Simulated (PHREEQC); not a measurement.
Predominance of Mn at 40 °C: total Mn 1e-08 mol/kgw, Cl 0.017, in an inert sodium salt; pH is set by adding NaOH or an inert acid, and the ionic strength runs from 0.061 to 0.49 mol/kgw over the map. No CO2 enters from the air. The second axis is log10 of total C(4) in mol/kgw; Mn is present as Mn(2), closed to oxygen. Only these solids could form: Rhodochrosite, Pyrochroite.  Each point names the form that holds most of the Mn.

Computed with PHREEQC (ion-association model, wateq4f.dat).

```
log total C(4) | pH from 1 to 9 in steps of 0.5
    -1 | aaaaaaaaaacccbbbb
  -1.5 | aaaaaaaaaaaaabbbb
    -2 | aaaaaaaaaaaaaabbb
  -2.5 | aaaaaaaaaaaaaaabb
    -3 | aaaaaaaaaaaaaaaab
  -3.5 | aaaaaaaaaaaaaaaaa
    -4 | aaaaaaaaaaaaaaaaa
  -4.5 | aaaaaaaaaaaaaaaaa
    -5 | aaaaaaaaaaaaaaaaa
  -5.5 | aaaaaaaaaaaaaaaaa
    -6 | aaaaaaaaaaaaaaaaa
  -6.5 | aaaaaaaaaaaaaaaaa
    -7 | aaaaaaaaaaaaaaaaa
```

Key: a = Mn+2, b = MnCO3 (aq), c = MnHCO3+.

Phases and species missing from the database can't appear, and slow reactions may keep a real system off this map. At this temperature some constants are extrapolated from 25 °C, and those without enthalpy data are left unchanged.
